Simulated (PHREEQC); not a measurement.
Make-up at 25 °C: 0.028 mol Cu(BF4)2, 0.00058 mol HNO3 and 0.0012 mol H3BO3 per kg of water. Closed to the air; pH follows from the charge balance.

The numbers come from PHREEQC with the ion-association model, wateq4f.dat.

Task: Give the saturation index SI = log(IAP/K) of Tenorite (CuO), Cu(OH)2 (Cu(OH)2), CuF2:2H2O (CuF2:2H2O), before anything precipitates. Which could form?

Result: Tenorite -4.20; Cu(OH)2 -5.22; CuF2:2H2O -2.88. All of them are undersaturated. (pH 2.68.)

Real BF4- forms and hydrolyses slowly; the run takes it at equilibrium.
